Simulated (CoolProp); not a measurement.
The fluid at 298.15 K and 1.57 MPa flows at 0.6 m/s in a round tube of 4.6 mm bore and 45 µm roughness, fully developed (64/Re and Nu = 3.66 if laminar; Colebrook and Gnielinski if turbulent). The same conditions are run with several fluids, on thermodynamics alone (safety and materials aside).

Computed with CoolProp (reference Helmholtz-energy equation of state of each fluid (ammonia: Gao 2020; R1234ze(E): Thol 2016; isobutane: Bücker 2006; propane: Lemmon 2009)).

**Question.** Rank ammonia, R1234ze(E), isobutane, propane by Reynolds number, highest first.

**Answer.** R1234ze(E) (16800), propane (13900), ammonia (12600), isobutane (9890)

| fluid | Darcy friction factor | pressure drop (Pa/m) | heat-transfer coefficient (W/(m² K)) | mass flow (kg/h) |
|---|---|---|---|---|
| ammonia | 0.0419 | 990 | 7100 | 21.7 |
| R1234ze(E) | 0.0410 | 1870 | 2120 | 42.0 |
| isobutane | 0.0430 | 930 | 1570 | 19.9 |
| propane | 0.0416 | 804 | 2020 | 17.7 |

Transport values come from each fluid's own correlations; those of R1234ze(E) are estimates that may be off by 10 % or more.
